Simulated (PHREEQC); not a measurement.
Part of a PHREEQC output (ion-association model, phreeqc.dat) (species under 1e-09 mol/kgw left out):

```
Initial solution 1.

-----------------------------Solution composition------------------------------

	Elements           Molality       Moles

	Cl                2.500e-03   2.500e-03
	K                 1.400e-03   1.400e-03
	Mg                3.800e-01   3.800e-01
	Na                1.100e-03   1.100e-03
	S(6)              3.800e-01   3.800e-01

----------------------------Description of solution----------------------------

                                       pH  =   6.671      Charge balance
                                       pe  =   4.000
    Specific Conductance (µS/cm,  25°C)  = 18733
                        Density (g/cm³)  =   1.04180
                               Volume (L)  =   1.00395
                        Activity of water  =   0.991
                 Ionic strength (mol/kgw)  =   5.750e-01
                       Mass of water (kg)  =   1.000e+00
                 Total alkalinity (eq/kg)  =  -1.853e-16
                       Temperature (°C)  =  25.00
                  Electrical balance (eq)  =  -5.479e-14
 Percent error, 100*(Cat-|An|)/(Cat+|An|)  =  -0.00
                               Iterations  =   8
                                  Total H  = 1.110124e+02
                                  Total O  = 5.702622e+01

----------------------------Distribution of species----------------------------

                                               Log       Log       Log    mole V
   Species          Molality    Activity  Molality  Activity     Gamma  cm³/mol

   H+              2.807e-07   2.133e-07    -6.552    -6.671    -0.119      0.00
   OH-             7.568e-08   4.703e-08    -7.121    -7.328    -0.207     -2.80
   H2O             5.551e+01   9.910e-01     1.744    -0.004     0.000     18.07
Cl            2.500e-03
   Cl-             2.500e-03   1.602e-03    -2.602    -2.795    -0.193     18.74
K             1.400e-03
   K+              1.186e-03   7.516e-04    -2.926    -3.124    -0.198      9.61
   KSO4-           2.142e-04   1.465e-04    -3.669    -3.834    -0.165     34.79
Mg            3.800e-01
   MgSO4           2.367e-01   2.702e-01    -0.626    -0.568     0.057      5.84
   Mg+2            1.433e-01   4.154e-02    -0.844    -1.382    -0.538    -20.49
   MgOH+           9.847e-07   7.009e-07    -6.007    -6.154    -0.148     (0)
Na            1.100e-03
   Na+             9.601e-04   6.881e-04    -3.018    -3.162    -0.145     -0.57
   NaSO4-          1.399e-04   9.569e-05    -3.854    -4.019    -0.165     20.58
S(6)          3.800e-01
   MgSO4           2.367e-01   2.702e-01    -0.626    -0.568     0.057      5.84
   SO4-2           1.429e-01   2.775e-02    -0.845    -1.557    -0.712     17.26
   KSO4-           2.142e-04   1.465e-04    -3.669    -3.834    -0.165     34.79
   NaSO4-          1.399e-04   9.569e-05    -3.854    -4.019    -0.165     20.58
   HSO4-           7.797e-07   5.754e-07    -6.108    -6.240    -0.132     40.91

------------------------------Saturation indices-------------------------------

  Phase               SI** log IAP   log K(298 K,   1 atm)

  H2(g)           -21.39    -24.49   -3.10  H2
  H2O(g)           -1.51     -0.00    1.50  H2O
  Halite           -7.53     -5.96    1.57  NaCl
  O2(g)           -40.51    -43.40   -2.89  O2
  Sylvite          -6.82     -5.92    0.90  KCl

**For a gas, SI = log10(fugacity). Fugacity = pressure * phi / 1 atm.
  For ideal gases, phi = 1.
```

Question: What share of the Mg does its main species hold, and what mean charge does dissolved Mg carry?

Answer: MgSO4 holds 62 % of the Mg; over all its species the charge per Mg is 0.75.

Precipitation was switched off in this run. Complexes and solids missing from the database can't appear. Rows of some solids may be left out of the saturation table. The pe isn't typed and stays at its default of 4, so the indices of metals, sulfur and redox gases mean little.
